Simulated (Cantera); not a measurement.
Cantera with NASA thermochemical tables; ideal gases at 1 bar, condensed phases pure. Values are per mole of reaction as written; species without (g) are pure solids or liquids, kept so even where they would boil at 1 bar.

2 O(g) + Zr ⇌ ZrO2(g)

```
T (K)    ΔH° (kJ)   ΔS° (J/K)    ΔG° (kJ)     log10 K  condensed phases
-----  ----------  ----------  ----------  ----------  ----------------
300    (withheld)  (withheld)  (withheld)  (withheld)             Zr(α)
423        -787.1       -94.5      -747.1       92.26             Zr(α)
523        -788.9       -98.3      -737.5       73.65             Zr(α)
623        -790.5      -101.2      -727.5       61.00             Zr(α)
723        -792.1      -103.5      -717.3       51.82             Zr(α)
823        -793.7      -105.6      -706.8       44.86             Zr(α)
923    (withheld)  (withheld)  (withheld)  (withheld)             Zr(α)
1023       -796.9      -109.1      -685.3       34.99             Zr(α)
1123   (withheld)  (withheld)  (withheld)  (withheld)             Zr(α)
1223   (withheld)  (withheld)  (withheld)  (withheld)             Zr(β)
1323       -805.5      -116.5      -651.3       25.71             Zr(β)
```

**Question.** Fill in the missing entries.

**Answer.** 
- 300, ΔH° (kJ): -784.6
- 300, ΔS° (J/K): -87.4
- 300, ΔG° (kJ): -758.4
- 300, log10 K: 132.04
- 923, ΔH° (kJ): -795.3
- 923, ΔS° (J/K): -107.4
- 923, ΔG° (kJ): -696.2
- 923, log10 K: 39.40
- 1123, ΔH° (kJ): -798.7
- 1123, ΔS° (J/K): -110.7
- 1123, ΔG° (kJ): -674.3
- 1123, log10 K: 31.37
- 1223, ΔH° (kJ): -804.1
- 1223, ΔS° (J/K): -115.5
- 1223, ΔG° (kJ): -662.9
- 1223, log10 K: 28.31
